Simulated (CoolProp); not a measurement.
A simple Rankine cycle with acetone: condensing at 295.15 K, boiler at 0.494 MPa, turbine inlet 399.5 K, turbine efficiency 0.85, pump efficiency 0.7, no recuperator. Each further row changes one setting.

Computed with CoolProp (reference Helmholtz-energy equation of state, Lemmon 2006). It is a short technical equation, of lower accuracy than the large ones.

| case | thermal efficiency (%) | net work (kJ/kg) | heat in (kJ/kg) | turbine exit temperature (K) | volume ratio over the turbine |
|---|---|---|---|---|---|
| as stated | 17.1 | 114 | 664 | 305.1 | 15.5 |
| turbine inlet 419.5 K | 17.4 | 122 | 702 | 325.8 | 15.4 |
| condensing temperature 287.15 K | 18.5 | 126 | 681 | 294.8 | 21.6 |
| boiler pressure 0.346 MPa | 15.4 | 104 | 673 | 318.4 | 10.9 |
| turbine efficiency 0.75 | 15.1 | 100 | 664 | 314.8 | 16.0 |
